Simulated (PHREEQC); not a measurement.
Part of a PHREEQC output (ion-association model, phreeqc.dat) (species under 1e-09 mol/kgw left out):

```
Initial solution 1.

-----------------------------Solution composition------------------------------

	Elements           Molality       Moles

	C(4)              5.800e-02   5.800e-02
	K                 1.160e-01   1.160e-01
	Si                2.300e-05   2.300e-05
	Tma               2.300e-03   2.300e-03

----------------------------Description of solution----------------------------

                                       pH  =  11.461      Charge balance
                                       pe  =   4.000
    Specific Conductance (µS/cm,  25°C)  = 12655
                        Density (g/cm³)  =   1.00437
                               Volume (L)  =   1.00387
                        Activity of water  =   0.997
                 Ionic strength (mol/kgw)  =   1.745e-01
                       Mass of water (kg)  =   1.000e+00
                 Total alkalinity (eq/kg)  =   1.183e-01
                       Total CO2 (mol/kg)  =   5.800e-02
                       Temperature (°C)  =  25.00
                  Electrical balance (eq)  =  -2.038e-17
 Percent error, 100*(Cat-|An|)/(Cat+|An|)  =  -0.00
                               Iterations  =   9
                                  Total H  = 1.110183e+02
                                  Total O  = 5.568437e+01

----------------------------Distribution of species----------------------------

                                               Log       Log       Log    mole V
   Species          Molality    Activity  Molality  Activity     Gamma  cm³/mol

   OH-             4.059e-03   2.914e-03    -2.392    -2.536    -0.144     -3.55
   H2O             5.551e+01   9.969e-01     1.744    -0.001     0.000     18.07
C(4)          5.800e-02
   CO3-2           5.622e-02   1.821e-02    -1.250    -1.740    -0.490     -3.73
   HCO3-           1.782e-03   1.345e-03    -2.749    -2.871    -0.122     25.45
   CO2             1.009e-08   1.050e-08    -7.996    -7.979     0.017     34.43
K             1.160e-01
   K+              1.160e-01   8.378e-02    -0.936    -1.077    -0.141      9.32
Si            2.300e-05
   H3SiO4-         2.169e-05   1.580e-05    -4.664    -4.801    -0.138     28.34
   H2SiO4-2        9.580e-07   3.103e-07    -6.019    -6.508    -0.490     (0)
   H4SiO4          3.564e-07   3.710e-07    -6.448    -6.431     0.017     52.08
Tma           2.300e-03
   Tma+            2.300e-03   1.676e-03    -2.638    -2.776    -0.138     (0)

------------------------------Saturation indices-------------------------------

  Phase               SI** log IAP   log K(298 K,   1 atm)

  Chalcedony       -2.88     -6.43   -3.55  SiO2
  CO2(g)           -6.51     -7.98   -1.47  CO2
  H2(g)           -30.97    -34.07   -3.10  H2
  H2O(g)           -1.50     -0.00    1.50  H2O
  O2(g)           -21.35    -24.24   -2.89  O2
  Quartz           -2.45     -6.43   -3.98  SiO2
  SiO2(a)          -3.72     -6.43   -2.71  SiO2

**For a gas, SI = log10(fugacity). Fugacity = pressure * phi / 1 atm.
  For ideal gases, phi = 1.
```

Question: What share of the Si does its main species hold, and what mean charge does dissolved Si carry?

Answer: H3SiO4- holds 94 % of the Si; over all its species the charge per Si is -1.03.

No solid was allowed to form. (CH3)4N+ isn't in the database: it is added as a free cation with an ion size of 4 Å. Rows of some solids may be left out of the saturation table. The pe isn't typed and stays at its default of 4, so the indices of metals, sulfur and redox gases mean little.
